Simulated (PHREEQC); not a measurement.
Synthetic water in mmol/kgw, 25 °C, pH 2.89, pe 10.2:

```csv
constituent,mmol/kgw
Na,3.26
K,0.997
Ca,1.81
Mg,2.92
Cl,1.27
S(6),7.51
Si,0.00658
Zn,0.0172
Ba,0.02
O(0) (counted as O atoms),0.144
Mn(2),0.0701
N(5),0.149
```

Valence states are taken as typed.

All values are PHREEQC results (ion-association model, wateq4f.dat), not measurements.

Each row changes one thing in this solution. No solid was allowed to form.

| case | ionic strength (mol/kgw) | SO4-2 (mol/kgw) | Mg+2 (mol/kgw) | Ca+2 (mol/kgw) | MgSO4 (mol/kgw) | CaSO4 (mol/kgw) | SI of Gypsum (CaSO4:2H2O) | SI of Quartz (SiO2) |
|---|---|---|---|---|---|---|---|---|
| as made | 0.0218 | 0.00558 | 0.00204 | 0.00132 | 0.000883 | 0.000483 | -1.03 | -1.20 |
| temperature from 25 to 65 °C at the same typed pH | 0.0190 | 0.00452 | 0.00158 | 0.00128 | 0.00135 | 0.000517 | -1.05 | -1.72 |
| Mn(2) from 0.0701 to 0.14 mmol/kgw | 0.0219 | 0.00556 | 0.00204 | 0.00133 | 0.000881 | 0.000481 | -1.03 | -1.20 |
| all concentrations times 2 at the same typed pH | 0.0401 | 0.0105 | 0.00363 | 0.00239 | 0.00221 | 0.00122 | -0.63 | -0.89 |

Some of these states are supersaturated (in Barite, for instance). Away from 25 °C the constants follow the database's enthalpies or fits; those with neither stay at their 25 °C values.
